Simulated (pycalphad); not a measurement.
Phase fields of Sn-Zn as a text map

All values are pycalphad results on the COST 507 light-alloy database (1999) (1 atm), not direct measurements. The database dates from 1999; later assessments differ in places, in temperatures and in the compounds included.

Columns run from 0.2 at.% Zn, then 2 to 98 at.% in steps of 2, to 99.8 at.%; rows are temperatures in °C.

```
  434 aaaaaaaaaaaaaaaaaaaaaaaaaaaaaaaaaaaaaaaaaaaaaaaaaaa
  425 aaaaaaaaaaaaaaaaaaaaaaaaaaaaaaaaaaaaaaaaaaaaaaaaaaa
  416 aaaaaaaaaaaaaaaaaaaaaaaaaaaaaaaaaaaaaaaaaaaaaaaaaab
  407 aaaaaaaaaaaaaaaaaaaaaaaaaaaaaaaaaaaaaaaaaaaaaaaaabb
  398 aaaaaaaaaaaaaaaaaaaaaaaaaaaaaaaaaaaaaaaaaaaaaaaabbb
  389 aaaaaaaaaaaaaaaaaaaaaaaaaaaaaaaaaaaaaaaaaaaaaabbbbb
  379 aaaaaaaaaaaaaaaaaaaaaaaaaaaaaaaaaaaaaaaaaaaabbbbbbb
  370 aaaaaaaaaaaaaaaaaaaaaaaaaaaaaaaaaaaaaaabbbbbbbbbbbc
  361 aaaaaaaaaaaaaaaaaaaaaaaaaaaaaaaaaabbbbbbbbbbbbbbbbc
  352 aaaaaaaaaaaaaaaaaaaaaaaaaaaaaabbbbbbbbbbbbbbbbbbbbc
  343 aaaaaaaaaaaaaaaaaaaaaaaaaaabbbbbbbbbbbbbbbbbbbbbbbb
  334 aaaaaaaaaaaaaaaaaaaaaaaaabbbbbbbbbbbbbbbbbbbbbbbbbb
  324 aaaaaaaaaaaaaaaaaaaaaaabbbbbbbbbbbbbbbbbbbbbbbbbbbb
  315 aaaaaaaaaaaaaaaaaaaaaabbbbbbbbbbbbbbbbbbbbbbbbbbbbb
  306 aaaaaaaaaaaaaaaaaaaabbbbbbbbbbbbbbbbbbbbbbbbbbbbbbb
  297 aaaaaaaaaaaaaaaaaaabbbbbbbbbbbbbbbbbbbbbbbbbbbbbbbb
  288 aaaaaaaaaaaaaaaaabbbbbbbbbbbbbbbbbbbbbbbbbbbbbbbbbb
  279 aaaaaaaaaaaaaaaabbbbbbbbbbbbbbbbbbbbbbbbbbbbbbbbbbb
  269 aaaaaaaaaaaaaaabbbbbbbbbbbbbbbbbbbbbbbbbbbbbbbbbbbb
  260 aaaaaaaaaaaaaabbbbbbbbbbbbbbbbbbbbbbbbbbbbbbbbbbbbb
  251 aaaaaaaaaaaabbbbbbbbbbbbbbbbbbbbbbbbbbbbbbbbbbbbbbb
  242 aaaaaaaaaaabbbbbbbbbbbbbbbbbbbbbbbbbbbbbbbbbbbbbbbb
  233 aaaaaaaaaabbbbbbbbbbbbbbbbbbbbbbbbbbbbbbbbbbbbbbbbb
  224 ddaaaaaaabbbbbbbbbbbbbbbbbbbbbbbbbbbbbbbbbbbbbbbbbb
  214 edddaaaaabbbbbbbbbbbbbbbbbbbbbbbbbbbbbbbbbbbbbbbbbb
  205 edddddaabbbbbbbbbbbbbbbbbbbbbbbbbbbbbbbbbbbbbbbbbbb
  196 effffffffffffffffffffffffffffffffffffffffffffffffff
  187 effffffffffffffffffffffffffffffffffffffffffffffffff
  178 effffffffffffffffffffffffffffffffffffffffffffffffff
  169 effffffffffffffffffffffffffffffffffffffffffffffffff
  159 effffffffffffffffffffffffffffffffffffffffffffffffff
  150 effffffffffffffffffffffffffffffffffffffffffffffffff
  141 effffffffffffffffffffffffffffffffffffffffffffffffff
  132 effffffffffffffffffffffffffffffffffffffffffffffffff
  123 effffffffffffffffffffffffffffffffffffffffffffffffff
  114 effffffffffffffffffffffffffffffffffffffffffffffffff
  104 effffffffffffffffffffffffffffffffffffffffffffffffff
   95 effffffffffffffffffffffffffffffffffffffffffffffffff
   86 effffffffffffffffffffffffffffffffffffffffffffffffff
   77 effffffffffffffffffffffffffffffffffffffffffffffffff
```

Key: a = liquid; b = hcp (Zn) + liquid; c = hcp (Zn); d = bct (Sn) + liquid; e = bct (Sn); f = bct (Sn) + hcp (Zn).
